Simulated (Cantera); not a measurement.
Cantera with NASA thermochemical tables; ideal gases at 1 bar, condensed phases pure. Values are per mole of reaction as written; species without (g) are pure solids or liquids, kept so even where they would boil at 1 bar.

3 Zr + 2 O₃(g) = 3 ZrO₂, with ΔH° = -3576.0 kJ and ΔS° = -443.4 J/K at 300 K.

How far is the shortcut ΔG° ≈ ΔH°(300 K) − T·ΔS°(300 K) from the full temperature-dependent value at 748, 898, 1048, 1198, 1348 K?


```tsv
T (K)	shortcut (kJ)	full (kJ)	difference (kJ)	difference in log10 K	condensed phases
748	-3244.3	-3250.0	5.7	-0.40	Zr(α), ZrO₂(monoclinic)
898	-3177.8	-3187.4	9.6	-0.56	Zr(α), ZrO₂(monoclinic)
1048	-3111.3	-3125.3	14.0	-0.70	Zr(α), ZrO₂(monoclinic)
1198	-3044.8	-3063.1	18.3	-0.80	Zr(β), ZrO₂(monoclinic)
1348	-2978.3	-3000.7	22.4	-0.87	Zr(β), ZrO₂(monoclinic)
```
The shortcut ignores heat capacities and the phase changes listed.
